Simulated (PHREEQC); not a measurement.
PHREEQC input (Pitzer model, pitzer.dat):

```
SOLUTION 1
  temp 84
  units mmol/kgw
  pH 7 charge
  K 8.3
  Si 2.2
  C(4) 1 CO2(g) -1
END
```

Output (species under 1e-10 mol/kgw left out):

```
Initial solution 1.

-----------------------------Solution composition------------------------------

	Elements           Molality       Moles

	C(4)              9.472e-03   9.472e-03  Equilibrium with CO2(g)
	K                 8.300e-03   8.300e-03
	Si                2.200e-03   2.200e-03

----------------------------Description of solution----------------------------

                                       pH  =   7.130      Charge balance
                                       pe  =   4.000
    Specific Conductance (µS/cm,  84°C)  = 2401
                        Density (g/cm³)  =   0.96989
                               Volume (L)  =   1.03217
                        Activity of water  =   1.000
                 Ionic strength (mol/kgw)  =   8.311e-03
                       Mass of water (kg)  =   1.000e+00
                 Total alkalinity (eq/kg)  =   8.300e-03
                       Total CO2 (mol/kg)  =   9.472e-03
                       Temperature (°C)  =  84.00
                  Electrical balance (eq)  =   7.217e-13
 Percent error, 100*(Cat-|An|)/(Cat+|An|)  =   0.00
                               Iterations  =  10
                         Gamma iterations  =   3
                      Osmotic coefficient  =   0.97225
                         Density of water  =   0.96925
                                  Total H  = 1.110295e+02
                                  Total O  = 5.554223e+01

----------------------------Distribution of species----------------------------

                                                    MacInnes  MacInnes
                                MacInnes       Log       Log       Log    mole V
   Species          Molality    Activity  Molality  Activity     Gamma  cm³/mol

   OH-             4.605e-06   4.139e-06    -5.337    -5.383    -0.046     -4.76
   H+              8.296e-08   7.413e-08    -7.081    -7.130    -0.049      0.00
   H2O             5.551e+01   9.997e-01     1.744    -0.000     0.000     18.59
C(4)          9.472e-03
   HCO3-           8.252e-03   7.411e-03    -2.083    -2.130    -0.047     25.55
   CO2             1.209e-03   1.210e-03    -2.918    -2.917     0.000     37.67
   CO3-2           1.138e-05   7.270e-06    -4.944    -5.138    -0.195     -5.08
K             8.300e-03
   K+              8.300e-03   7.463e-03    -2.081    -2.127    -0.046     10.04
Si            2.200e-03
   H4SiO4          2.179e-03   2.180e-03    -2.662    -2.661     0.000     49.25
   H3SiO4-         2.062e-05   1.841e-05    -4.686    -4.735    -0.049     27.28
   H2SiO4-2        4.100e-10   2.551e-10    -9.387    -9.593    -0.206     (0)

------------------------------Saturation indices-------------------------------

  Phase               SI** log IAP   log K(357 K,   1 atm)

  Chalcedony        0.32     -2.66   -2.98  SiO2
  CO2(g)           -1.00     -2.92   -1.92  CO2	 Pressure   0.1 atm, phi 1.000
  H2O(g)           -0.26     -0.00    0.26  H2O
  Kalicinite       -4.46    -14.40   -9.94  KHCO3
  Quartz            0.59     -2.66   -3.25  SiO2
  SiO2(a)          -0.41     -2.66   -2.25  SiO2

**For a gas, SI = log10(fugacity). Fugacity = pressure * phi / 1 atm.
  For ideal gases, phi = 1.
```

This is a speciation only: nothing precipitates in the calculation. Away from 25 °C the constants follow the database's enthalpies or fits; those with neither stay at their 25 °C values. Rows of some solids may be left out of the saturation table. The pe isn't typed and stays at its default of 4, so the indices of metals, sulfur and redox gases mean little. Solids whose constants lack an enthalpy keep their 25 °C log K in the table.
